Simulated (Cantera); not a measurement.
Standard-state values (1 bar) from the NASA 1993 polynomials, evaluated with Cantera. Values are per mole of reaction as written; species without (g) are pure solids or liquids, kept so even where they would boil at 1 bar.

2 C₃H₈(g) + 9 O₂(g) + 12 K(g) = 8 H₂(g) + 6 K₂CO₃

```tsv
T (K)	ΔH° (kJ)	ΔS° (J/K)	ΔG° (kJ)	log10 K
300	…	…	…	…
648	-7650.9	-2095.4	-6293.1	507.27
723	…	…	…	…
798	-7595.0	-2018.0	-5984.6	391.73
873	…	…	…	…
948	-7532.2	-1946.0	-5687.4	313.37
1023	…	…	…	…
1098	-7461.4	-1876.8	-5400.7	256.92
1173	-7422.4	-1842.4	-5261.2	234.28
```

### Question
Some entries are withheld; supply them.

### Answer

- 300, ΔH° (kJ): -7759.3
- 300, ΔS° (J/K): -2330.8
- 300, ΔG° (kJ): -7060.1
- 300, log10 K: 1229.24
- 723, ΔH° (kJ): -7623.7
- 723, ΔS° (J/K): -2055.7
- 723, ΔG° (kJ): -6137.4
- 723, log10 K: 443.40
- 873, ΔH° (kJ): -7564.5
- 873, ΔS° (J/K): -1981.5
- 873, ΔG° (kJ): -5834.7
- 873, log10 K: 349.10
- 1023, ΔH° (kJ): -7497.9
- 1023, ΔS° (J/K): -1911.2
- 1023, ΔG° (kJ): -5542.8
- 1023, log10 K: 283.01
